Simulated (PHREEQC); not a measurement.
NaOH is added in steps, without added water, to 1 kg of water holding 15 mmol/kgw CaSO4, 0.19 mmol/kgw Na2SO4 and 0.0027 mmol/kgw H4SiO4, at 30 °C. Oxygen is held at 0.21 atm. CO2 from the air is kept out. Solids allowed: Gypsum, Portlandite, SiO2(a), Mirabilite. Others were left out.

Base run: PHREEQC, ion-association model, wateq4f.dat. Each further column changes one thing. The table gives pH.

```tsv
NaOH added (mol)	base	temperature from 30 to 55 °C	CaSO4 left out	no solid may form
0	6.99	6.71	6.92	6.99
0.0008167	10.64	9.97	10.73	10.64
0.001633	10.94	10.27	11.03	10.94
0.00245	11.12	10.45	11.20	11.12
0.003267	11.24	10.57	11.32	11.24
0.004083	11.34	10.67	11.42	11.34
0.0049	11.42	10.75	11.49	11.42
```

 Constants without temperature data keep their 25 °C values here. Solids allowed in the column 'CaSO4 left out': SiO2(a), Mirabilite.
